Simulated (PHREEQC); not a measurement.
**Brackish or sea water: speciation**

Model water analysis in mg/kgw, 25 °C, pH 6.65, pe 11.9:

| constituent | mg/kgw |
|---|---|
| Na | 6870 |
| K | 825 |
| Ca | 880 |
| Mg | 155 |
| Cl | 14100 |
| S(6) as SO4 | 152 |
| Alkalinity as HCO3 | 4.53 |
| Ba | 2.75 |

Valence states are taken as typed.

The numbers come from PHREEQC with the ion-association model, phreeqc.dat.

Precipitation was switched off in this run.

Q: What activity of water, density, charge-balance error does the model give?

A: activity of water 0.987; density 1.013 g/cm³; charge-balance error -3.1 %.

Q: In which forms is S present?

A: SO4-2 60 %, NaSO4- 20 %, CaSO4 13 %, MgSO4 5.3 %, KSO4- 1.8 % of the S.

Examples of supersaturated solids here: Barite. Others may be too. Complexes and solids missing from the database can't appear.
